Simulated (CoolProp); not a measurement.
A single-stage vapour-compression cycle with the fluid: evaporating at 258.15 K (dew point), condensing at 294.15 K (bubble point), superheat 2 K, subcooling 5 K, compressor efficiency 0.9, no pressure losses. The same conditions are run with several fluids, on thermodynamics alone (safety and materials aside).

Computed with CoolProp (reference Helmholtz-energy equation of state of each fluid (n-pentane: Thol 2019; R1234yf: Lemmon 2022; R141b: Lemmon 2006; sulfur dioxide: Gao 2016; R22: Kamei 1995; ammonia: Gao 2020)).

| fluid | cooling COP | pressure ratio | discharge temperature (K) | refrigerating effect (kJ/kg) | volumetric capacity (kJ/m³) |
|---|---|---|---|---|---|
| n-pentane | 5.90 | 4.99 | 297.1 | 330 | 131 |
| R1234yf | 5.58 | 3.32 | 296.6 | 134 | 1390 |
| R141b | 5.97 | 5.00 | 309.9 | 211 | 156 |
| sulfur dioxide | 5.71 | 4.24 | 360.9 | 353 | 863 |
| R22 | 5.69 | 3.16 | 319.3 | 181 | 2320 |
| ammonia | 5.66 | 3.75 | 360.6 | 1170 | 2290 |
